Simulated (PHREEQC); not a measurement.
Part of a PHREEQC output (ion-association model, phreeqc.dat) (species under 1e-09 mol/kgw left out):

```
Initial solution 1.

-----------------------------Solution composition------------------------------

	Elements           Molality       Moles

	B                 2.400e-01   2.400e-01
	Cl                4.600e-05   4.600e-05
	Cu(2)             2.300e-01   2.300e-01
	N(5)              4.600e-01   4.600e-01

----------------------------Description of solution----------------------------

                                       pH  =   4.056      Charge balance
                                       pe  =   4.000
    Specific Conductance (µS/cm,  20°C)  = 30174
                        Density (g/cm³)  =   1.03825
                               Volume (L)  =   1.01901
                        Activity of water  =   0.984
                 Ionic strength (mol/kgw)  =   6.900e-01
                       Mass of water (kg)  =   1.000e+00
                 Total alkalinity (eq/kg)  =  -4.600e-05
                       Temperature (°C)  =  20.00
                  Electrical balance (eq)  =   1.114e-11
 Percent error, 100*(Cat-|An|)/(Cat+|An|)  =   0.00
                               Iterations  =  12
                                  Total H  = 1.117326e+02
                                  Total O  = 5.760628e+01

----------------------------Distribution of species----------------------------

                                               Log       Log       Log    mole V
   Species          Molality    Activity  Molality  Activity     Gamma  cm³/mol

   H+              1.164e-04   8.791e-05    -3.934    -4.056    -0.122      0.00
   H2O             5.551e+01   9.842e-01     1.744    -0.007     0.000     18.05
B             2.400e-01
   H3BO3           2.400e-01   2.813e-01    -0.620    -0.551     0.069     38.83
   H2BO3-          2.237e-06   1.678e-06    -5.650    -5.775    -0.125     (0)
Cl            4.600e-05
   Cl-             4.139e-05   2.614e-05    -4.383    -4.583    -0.200     18.61
   CuCl+           4.610e-06   2.901e-06    -5.336    -5.537    -0.201      3.22
Cu(2)         2.300e-01
   Cu+2            2.299e-01   5.290e-02    -0.638    -1.277    -0.638    -25.32
   Cu2(OH)2+2      2.924e-05   9.263e-06    -4.534    -5.033    -0.499     (0)
   CuOH+           9.410e-06   5.922e-06    -5.026    -5.228    -0.201     (0)
   CuCl+           4.610e-06   2.901e-06    -5.336    -5.537    -0.201      3.22
   Cu(OH)2         1.182e-07   1.385e-07    -6.927    -6.858     0.069     (0)
N(5)          4.600e-01
   NO3-            4.600e-01   2.701e-01    -0.337    -0.569    -0.231     29.80

------------------------------Saturation indices-------------------------------

  Phase               SI** log IAP   log K(293 K,   1 atm)

  H2(g)           -16.15    -19.24   -3.09  H2
  H2O(g)           -1.64     -0.01    1.63  H2O
  O2(g)           -52.70    -55.56   -2.85  O2

**For a gas, SI = log10(fugacity). Fugacity = pressure * phi / 1 atm.
  For ideal gases, phi = 1.
```

Task: What share of the Cl does its main species hold, and what mean charge does dissolved Cl carry?

Result: Cl- holds 90 % of the Cl; over all its species the charge per Cl is -0.80.

This is a speciation only: nothing precipitates in the calculation. Complexes and solids missing from the database can't appear. Rows of some solids may be left out of the saturation table. The pe isn't typed and stays at its default of 4, so the indices of metals, sulfur and redox gases mean little.
